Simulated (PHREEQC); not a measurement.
PHREEQC input (acid-base model without metal-ligand complexes, phreeqc.dat):

```
SOLUTION 1
  temp 70
  units mol/kgw
  pH 7 charge
  S(6) 0.0025
  Mn(2) 0.0025
  Cl 0.58
  Cu(2) 0.2
  F 0.061
  Na 0.241
END
```

Output:

```
Initial solution 1.

-----------------------------Solution composition------------------------------

	Elements           Molality       Moles

	Cl                5.800e-01   5.800e-01
	Cu(2)             2.000e-01   2.000e-01
	F                 6.100e-02   6.100e-02
	Mn(2)             2.500e-03   2.500e-03
	Na                2.410e-01   2.410e-01
	S(6)              2.500e-03   2.500e-03

----------------------------Description of solution----------------------------

                                       pH  =   4.264      Charge balance
                                       pe  =   4.000
    Specific Conductance (µS/cm,  70°C)  = 101697
                        Density (g/cm³)  =   1.01116
                               Volume (L)  =   1.02897
                        Activity of water  =   0.982
                 Ionic strength (mol/kgw)  =   8.419e-01
                       Mass of water (kg)  =   1.000e+00
                 Total alkalinity (eq/kg)  =  -2.826e-14
                       Temperature (°C)  =  70.00
                  Electrical balance (eq)  =  -4.211e-14
 Percent error, 100*(Cat-|An|)/(Cat+|An|)  =  -0.00
                               Iterations  =   8
                                  Total H  = 1.110246e+02
                                  Total O  = 5.552231e+01

----------------------------Distribution of species----------------------------

                                               Log       Log       Log    mole V
   Species          Molality    Activity  Molality  Activity     Gamma  cm³/mol

   H+              7.432e-05   5.439e-05    -4.129    -4.264    -0.136      0.00
   OH-             5.140e-09   2.916e-09    -8.289    -8.535    -0.246     -2.04
   H2O             5.551e+01   9.816e-01     1.744    -0.008     0.000     18.43
Cl            5.800e-01
   Cl-             5.800e-01   3.437e-01    -0.237    -0.464    -0.227     18.92
Cu(2)         2.000e-01
   Cu+2            1.939e-01   3.709e-02    -0.712    -1.431    -0.718    -25.75
   Cu2(OH)2+2      3.038e-03   9.512e-04    -2.517    -3.022    -0.504     (0)
   CuOH+           1.135e-05   6.694e-06    -4.945    -5.174    -0.229     (0)
   Cu(OH)2         2.079e-07   2.524e-07    -6.682    -6.598     0.084     (0)
   Cu(OH)3-        3.669e-16   2.745e-16   -15.435   -15.562    -0.126     (0)
   Cu(OH)4-2       3.157e-24   9.883e-25   -23.501   -24.005    -0.504     (0)
F             6.100e-02
   F-              5.392e-02   3.059e-02    -1.268    -1.514    -0.246     -0.90
   HF              4.935e-03   5.990e-03    -2.307    -2.223     0.084     13.74
   HF2-            1.072e-03   8.017e-04    -2.970    -3.096    -0.126     23.77
H(0)          2.338e-20
   H2              1.169e-20   1.419e-20   -19.932   -19.848     0.084     28.58
Mn(2)         2.500e-03
   Mn+2            2.500e-03   4.782e-04    -2.602    -3.320    -0.718    -16.42
   MnOH+           8.542e-09   5.372e-09    -8.068    -8.270    -0.201     (0)
   Mn(OH)3-        7.083e-26   4.455e-26   -25.150   -25.351    -0.201     (0)
Na            2.410e-01
   Na+             2.410e-01   1.676e-01    -0.618    -0.776    -0.158      0.79
   NaOH            4.027e-20   4.888e-20   -19.395   -19.311     0.084     (0)
O(0)          0.000e+00
   O2              0.000e+00   0.000e+00   -40.166   -40.082     0.084     32.79
S(6)          2.500e-03
   SO4-2           2.492e-03   3.609e-04    -2.603    -3.443    -0.839     20.77
   HSO4-           7.888e-06   5.900e-06    -5.103    -5.229    -0.126     42.52

------------------------------Saturation indices-------------------------------

  Phase               SI** log IAP   log K(343 K,   1 atm)

  H2(g)           -16.71    -19.85   -3.14  H2
  H2O(g)           -0.52     -0.01    0.51  H2O
  Halite           -2.84     -1.24    1.60  NaCl
  Hausmannite     -19.23     32.12   51.36  Mn3O4
  Manganite       -11.88     13.46   25.34  MnOOH
  O2(g)           -36.99    -40.08   -3.09  O2
  Pyrochroite     -10.01      5.19   15.20  Mn(OH)2
  Pyrolusite      -13.41     21.71   35.12  MnO2:H2O

**For a gas, SI = log10(fugacity). Fugacity = pressure * phi / 1 atm.
  For ideal gases, phi = 1.
```

No solid was allowed to form. Ionic strength above about 0.7 mol/kgw puts this run outside the model's range. At this temperature some constants are extrapolated from 25 °C, and those without enthalpy data are left unchanged. Rows of some solids may be left out of the saturation table. The pe isn't typed and stays at its default of 4, so the indices of metals, sulfur and redox gases mean little. Solids whose constants lack an enthalpy keep their 25 °C log K in the table.
